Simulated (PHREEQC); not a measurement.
Part of a PHREEQC output (ion-association model, wateq4f.dat) (species under 1e-09 mol/kgw left out):

```
Initial solution 1.

-----------------------------Solution composition------------------------------

	Elements           Molality       Moles

	Cs                6.900e-02   6.900e-02
	F                 8.100e-02   8.100e-02
	S(6)              7.500e-02   7.500e-02

----------------------------Description of solution----------------------------

                                       pH  =   1.492      Charge balance
                                       pe  =   4.000
                        Activity of water  =   0.996
                 Ionic strength (mol/kgw)  =   1.402e-01
                       Mass of water (kg)  =   1.000e+00
                 Total alkalinity (eq/kg)  =  -1.620e-01
                       Temperature (°C)  =  25.00
                  Electrical balance (eq)  =  -2.572e-11
 Percent error, 100*(Cat-|An|)/(Cat+|An|)  =  -0.00
                               Iterations  =   8
                                  Total H  = 1.111744e+02
                                  Total O  = 5.580622e+01

----------------------------Distribution of species----------------------------

                                               Log       Log       Log    mole V
   Species          Molality    Activity  Molality  Activity     Gamma  cm³/mol

   H+              3.965e-02   3.218e-02    -1.402    -1.492    -0.091      0.00
   H2O             5.551e+01   9.957e-01     1.744    -0.002     0.000     18.07
Cs            6.900e-02
   Cs+             6.900e-02   5.265e-02    -1.161    -1.279    -0.117     (0)
F             8.100e-02
   HF              5.944e-02   6.139e-02    -1.226    -1.212     0.014     (0)
   H2F2            9.509e-03   9.821e-03    -2.022    -2.008     0.014     (0)
   F-              1.729e-03   1.272e-03    -2.762    -2.896    -0.133     (0)
   HF2-            4.074e-04   2.996e-04    -3.390    -3.524    -0.133     (0)
S(6)          7.500e-02
   HSO4-           4.348e-02   3.276e-02    -1.362    -1.485    -0.123     (0)
   SO4-2           3.152e-02   1.047e-02    -1.501    -1.980    -0.479     (0)

------------------------------Saturation indices-------------------------------

  Phase               SI** log IAP   log K(298 K,   1 atm)

  H2(g)           -10.98    -14.13   -3.15  H2
  H2O(g)           -1.51     -0.00    1.51  H2O
  O2(g)           -61.22    -64.11   -2.89  O2

**For a gas, SI = log10(fugacity). Fugacity = pressure * phi / 1 atm.
  For ideal gases, phi = 1.
```

What share of the F does its main species hold, and what mean charge does dissolved F carry?

HF holds 73 % of the F; over all its species the charge per F is -0.03.

No solid was allowed to form. wateq4f.dat counts part of the HF as a dimer, H2F2, which phreeqc.dat doesn't know; its constant is uncertain. Rows of some solids may be left out of the saturation table. The pe isn't typed and stays at its default of 4, so the indices of metals, sulfur and redox gases mean little.
